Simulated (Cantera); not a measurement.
What does this Cantera script print?

```python
import numpy as np
import cantera as ct

gas_names = """
    H2O2 VO2 H2O O
""".split()
cond_names = """
    VO(s) VO(L) V2O3(s) V2O3(L)
""".split()


# ... load() reads the species with a 1 bar reference pressure and builds the phases ...
species = {s.name: s for s in load("nasa_gas.yaml", gas_names) + load("nasa_condensed.yaml", cond_names)}
# Each term lists the table entries of one substance; the one whose range holds T is used.
reactions = {
    'H2O2(g) + VO = VO2(g) + H2O(g)':
        [(-1, ['H2O2']), (-1, ['VO(s)', 'VO(L)']), (1, ['VO2']), (1, ['H2O'])],
    '2 VO2(g) = V2O3 + O(g)':
        [(-2, ['VO2']), (1, ['V2O3(s)', 'V2O3(L)']), (1, ['O'])],
}


def pick(names, T):
    return next(species[n] for n in names if species[n].thermo.min_temp <= T <= species[n].thermo.max_temp)


results = []
for label, terms in reactions.items():
    print(label)
    print("     T/K   dH/kJ  dS/(J/K)   dG/kJ   log10 K")
    for T in [300, 2673, 2773, 2873, 2973]:
        used = [(nu, pick(names, T)) for nu, names in terms]
        dH = sum(nu * s.thermo.h(T) for nu, s in used) / 1e6
        dS = sum(nu * s.thermo.s(T) for nu, s in used) / 1e3
        dG = dH - T * dS / 1e3
        logK = -dG * 1e6 / (ct.gas_constant * T * np.log(10))
        results.append((label, T, dH, dS, dG, logK, [s.name for _, s in used]))
        print(f"{T:8g} {dH:8.1f} {dS:8.1f} {dG:8.1f} {logK:8.2f}")
```

Result:

```
H2O2(g) + VO = VO2(g) + H2O(g)
     T/K   dH/kJ  dS/(J/K)   dG/kJ   log10 K
     300     93.6    180.4     39.5    -6.87
    2673    -26.7    101.9   -299.1     5.85
    2773    -29.4    100.9   -309.3     5.83
    2873    -32.0    100.0   -319.3     5.81
    2973    -34.7     99.1   -329.3     5.79
2 VO2(g) = V2O3 + O(g)
     T/K   dH/kJ  dS/(J/K)   dG/kJ   log10 K
     300   -504.3   -271.1   -423.0    73.64
    2673   -247.6   -106.5     37.1    -0.72
    2773   -241.4   -104.2     47.6    -0.90
    2873   -235.2   -102.0     57.9    -1.05
    2973   -229.0    -99.9     68.0    -1.20
```

Standard-state values (1 bar) from the NASA 1993 polynomials, evaluated with Cantera. VO: taken at fixed stoichiometry. Condensed species are held in their standard states even where they would react or evaporate.
